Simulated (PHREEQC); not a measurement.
Predominance of As at 10 °C: total As 3e-06 mol/kgw, in an inert sodium salt; pH is set by adding NaOH or an inert acid, and the ionic strength runs from 0.10 to 0.23 mol/kgw over the map. No CO2 enters from the air. The second axis is pe, inside the stability field of water, with full redox equilibrium. Solids allowed: Arsenolite, As_native. Others were left out.  Each point names the form that holds most of the As.

Model: ion-association model, wateq4f.dat, run in PHREEQC.

Problem. Which form predominates at each of these points? (1) pH 13, pe -4 (Eh -0.22 V); (2) pH 1, pe 11 (Eh 0.62 V); (3) pH 1, pe 5 (Eh 0.28 V); (4) pH 1, pe 14 (Eh 0.79 V); (5) pH 6, pe 0.5 (Eh 0.03 V).

Solution. (1) AsO4-3; (2) H3AsO4 (aq); (3) H3AsO3 (aq); (4) H3AsO4 (aq); (5) H3AsO3 (aq).

Phases and species missing from the database can't appear, and slow reactions may keep a real system off this map. Constants without temperature data keep their 25 °C values here.
